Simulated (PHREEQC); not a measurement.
Consider water at 25 °C with 0.0068 mol H2SO4, 9.4e-05 mol Al2(SO4)3 and 0.000253 mol Fe2(SO4)3 per kg of water. Closed to the air; pH follows from the charge balance.

Computed with PHREEQC (ion-association model, wateq4f.dat).

Q: Give the saturation index SI = log(IAP/K) of Goethite (FeOOH), Hematite (Fe2O3), Fe(OH)3(a) (Fe(OH)3), before anything precipitates. Which could form?

A: Goethite +2.15; Hematite +6.30; Fe(OH)3(a) -3.74. Supersaturated: Goethite, Hematite. (pH 2.02.)
